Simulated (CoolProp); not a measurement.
A single-stage vapour-compression cycle with CF3OCH3 (HFE-143m): evaporating at 281.15 K (dew point), condensing at 329.15 K (bubble point), superheat 5 K, subcooling 2 K, compressor efficiency 0.9, no pressure losses. Each further row changes one setting.

Model: reference Helmholtz-energy equation of state, Akasaka 2012, in CoolProp.

| case | cooling COP | pressure ratio | discharge temperature (K) | refrigerating effect (kJ/kg) | volumetric capacity (kJ/m³) |
|---|---|---|---|---|---|
| as stated | ___ | 3.85 | 336.9 | 128 | 2020 |
| evaporating temperature 286.15 K | 4.65 | 3.27 | 336.4 | 131 | 2430 |
| condensing temperature 324.15 K | 4.64 | 3.41 | 331.7 | 136 | 2150 |
| subcooling 7 K | 4.23 | 3.85 | 336.9 | 136 | 2150 |
| superheat 15 K | 4.06 | 3.85 | 346.3 | ___ | 2080 |
| compressor efficiency 0.8 | 3.54 | 3.85 | ___ | 128 | 2020 |

Task: Complete the blanks.

Result: 
- as stated, cooling COP: 3.98
- superheat 15 K, refrigerating effect (kJ/kg): 138
- compressor efficiency 0.8, discharge temperature (K): 340.0
